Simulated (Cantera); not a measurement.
Standard-state values (1 bar) from the NASA 1993 polynomials, evaluated with Cantera. Values are per mole of reaction as written; species without (g) are pure solids or liquids, kept so even where they would boil at 1 bar.

### Question
Between 1300 and 1900 K, where is each reaction favourable under standard conditions?
- 3 CrN + Cr₂O₃ = 3 NO(g) + 5 Cr
- 6 OH(g) + 5 Cr₂N = 2 NH₃(g) + 3 NO₂(g) + 10 Cr

### Answer
- 3 CrN + Cr₂O₃ = 3 NO(g) + 5 Cr: ΔG° is 1073 kJ at 1300 K and 769 kJ at 1900 K; it stays positive (K < 1). ΔH° is 1741 kJ and ΔS° 512 J/K at 1900 K.
- 6 OH(g) + 5 Cr₂N = 2 NH₃(g) + 3 NO₂(g) + 10 Cr: ΔG° is 582 kJ at 1300 K and 694 kJ at 1900 K; it stays positive (K < 1). ΔH° is 345 kJ and ΔS° -184 J/K at 1900 K.
